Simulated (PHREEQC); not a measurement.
FeCl3 is added in steps, without added water, to 1 kg of water holding 0.019 mol HF, 4.1e-05 mol Na2B4O7 and 0.0033 mol LiCl, at 5.5 °C. Oxygen is held at 0.21 atm. The system is closed to CO2. Solids allowed: Goethite, Halite. Others were left out.

Base run: PHREEQC, ion-association model, phreeqc.dat. Each further column changes one thing. The table gives pH.

```
FeCl3 added (mol)  base  HF from 0.019 to 0.0038 mol/kgw  Na2B4O7 from 4.1e-05 to 4.51e-05 mol/kgw  HF left out  no solid may form
-----------------  ----  -------------------------------  ----------------------------------------  -----------  -----------------
0                  2.42                             2.86                                      2.42         9.33               2.42
0.00475            1.97                             1.93                                      1.97         1.90               1.97
0.0095             1.74                             1.64                                      1.74         1.61                  …
0.01425            1.57                                …                                      1.57         1.44               1.80
0.019              1.45                             1.36                                      1.45         1.32               1.80
0.02375            1.35                             1.27                                      1.35            …               1.80
0.0285             1.28                             1.20                                      1.28         1.17               1.80
0.03325            1.22                             1.14                                      1.22         1.12               1.80
0.038              1.17                                …                                      1.17         1.07                  …
```

Q: What belongs in the gaps?

A: 
- 0.0095, no solid may form: 1.83
- 0.01425, HF from 0.019 to 0.0038 mol/kgw: 1.48
- 0.02375, HF left out: 1.24
- 0.038, HF from 0.019 to 0.0038 mol/kgw: 1.10
- 0.038, no solid may form: 1.79

At this temperature some constants are extrapolated from 25 °C, and those without enthalpy data are left unchanged. Real BF4- forms and hydrolyses slowly; the run takes it at equilibrium. Fluoro complexes past AlF4- and FeF3 are missing from the database. In at least one series the solution becomes supersaturated in solids that the run did not let form, among them Goethite.
